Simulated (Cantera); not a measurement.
Input (Python, Cantera) and output of one run.

```python
import numpy as np
import cantera as ct

gas_names = """
    O2 SO2
""".split()
cond_names = """
    Fe(d) FeO(L) FeS(L) Fe2O3(s) Fe3O4(s)
""".split()


# ... load() reads the species with a 1 bar reference pressure and builds the phases ...
species = {s.name: s for s in load("nasa_gas.yaml", gas_names) + load("nasa_condensed.yaml", cond_names)}
T = 1675
g = {n: (s.thermo.h(T) - T * s.thermo.s(T)) / (ct.gas_constant * T * np.log(10)) for n, s in species.items()}
valid = cond_names  # the entries whose range holds T


def stable(la, lb):
    # potentials (over RT ln 10) of the two non-metals from log10 p(O2) and log10 p(SO2) in bar
    mu = {}
    mu["O"] = (g["O2"] + la) / 2
    mu["S"] = (g["SO2"] + lb - 2 * mu["O"]) / 1
    cost = {}
    for n in valid:
        c = species[n].composition
        cost[n] = (g[n] - sum(c.get(e, 0) * m for e, m in mu.items())) / c["Fe"]
    return min(cost, key=cost.get)


results = []
for lb in [0, -0.8, -1.7, -2.5, -3.4, -4.2, -5.1, -5.9, -6.8, -7.6, -8.5, -9.3, -10.2, -11]:
    row = [stable(la, lb) for la in [-25, -23.1, -21.2, -19.2, -17.3, -15.4, -13.5, -11.5, -9.6, -7.7, -5.8, -3.8, -1.9, 0]]
    results.append(row)
    print(f"{lb:6.1f}  " + " ".join(f"{valid.index(n):x}" for n in row))
print("key: " + ", ".join(f"{i:x} {n}" for i, n in enumerate(valid)))
```

Output:

```
   0.0  2 2 2 2 2 2 2 2 2 2 4 4 4 3
  -0.8  2 2 2 2 2 2 2 2 2 2 4 4 4 3
  -1.7  2 2 2 2 2 2 2 2 2 1 4 4 4 3
  -2.5  2 2 2 2 2 2 2 2 2 1 4 4 4 3
  -3.4  2 2 2 2 2 2 2 2 2 1 4 4 4 3
  -4.2  2 2 2 2 2 2 2 2 1 1 4 4 4 3
  -5.1  2 2 2 2 2 2 2 2 1 1 4 4 4 3
  -5.9  2 2 2 2 2 2 2 2 1 1 4 4 4 3
  -6.8  2 2 2 2 2 2 2 0 1 1 4 4 4 3
  -7.6  2 2 2 2 2 2 2 0 1 1 4 4 4 3
  -8.5  2 2 2 2 2 2 0 0 1 1 4 4 4 3
  -9.3  2 2 2 2 2 2 0 0 1 1 4 4 4 3
 -10.2  2 2 2 2 2 0 0 0 1 1 4 4 4 3
 -11.0  2 2 2 2 2 0 0 0 1 1 4 4 4 3
key: 0 Fe(d), 1 FeO(L), 2 FeS(L), 3 Fe2O3(s), 4 Fe3O4(s)
```

Cantera with NASA thermochemical tables; ideal gases at 1 bar, condensed phases pure. FeO, FeS: taken at fixed stoichiometry. Part of the grid cannot be reached: there another gas would pass 10 bar, or a non-metal would condense.
